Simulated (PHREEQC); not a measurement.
PHREEQC input (ion-association model, phreeqc.dat):

```
SOLUTION 1
  temp 25
  units mol/kgw
  pH 7 charge
  Cl 0.085
  K 0.085
END
```

Output (species under 1e-12 mol/kgw left out):

```
Initial solution 1.

-----------------------------Solution composition------------------------------

	Elements           Molality       Moles

	Cl                8.500e-02   8.500e-02
	K                 8.500e-02   8.500e-02

----------------------------Description of solution----------------------------

                                       pH  =   6.982      Charge balance
                                       pe  =   4.000
    Specific Conductance (µS/cm,  25°C)  = 10736
                        Density (g/cm³)  =   1.00103
                               Volume (L)  =   1.00531
                        Activity of water  =   0.997
                 Ionic strength (mol/kgw)  =   8.500e-02
                       Mass of water (kg)  =   1.000e+00
                 Total alkalinity (eq/kg)  =   6.802e-18
                       Temperature (°C)  =  25.00
                  Electrical balance (eq)  =   5.109e-15
 Percent error, 100*(Cat-|An|)/(Cat+|An|)  =   0.00
                               Iterations  =   4
                                  Total H  = 1.110124e+02
                                  Total O  = 5.550622e+01

----------------------------Distribution of species----------------------------

                                               Log       Log       Log    mole V
   Species          Molality    Activity  Molality  Activity     Gamma  cm³/mol

   OH-             1.252e-07   9.688e-08    -6.902    -7.014    -0.111     -3.77
   H+              1.252e-07   1.042e-07    -6.902    -6.982    -0.080      0.00
   H2O             5.551e+01   9.971e-01     1.744    -0.001     0.000     18.07
Cl            8.500e-02
   Cl-             8.500e-02   6.615e-02    -1.071    -1.179    -0.109     18.32
K             8.500e-02
   K+              8.500e-02   6.597e-02    -1.071    -1.181    -0.110      9.22

------------------------------Saturation indices-------------------------------

  Phase               SI** log IAP   log K(298 K,   1 atm)

  H2(g)           -22.01    -25.11   -3.10  H2
  H2O(g)           -1.50     -0.00    1.50  H2O
  O2(g)           -39.26    -42.15   -2.89  O2
  Sylvite          -3.26     -2.36    0.90  KCl

**For a gas, SI = log10(fugacity). Fugacity = pressure * phi / 1 atm.
  For ideal gases, phi = 1.
```

This is a speciation only: nothing precipitates in the calculation. Rows of some solids may be left out of the saturation table. The pe isn't typed and stays at its default of 4, so the indices of metals, sulfur and redox gases mean little.
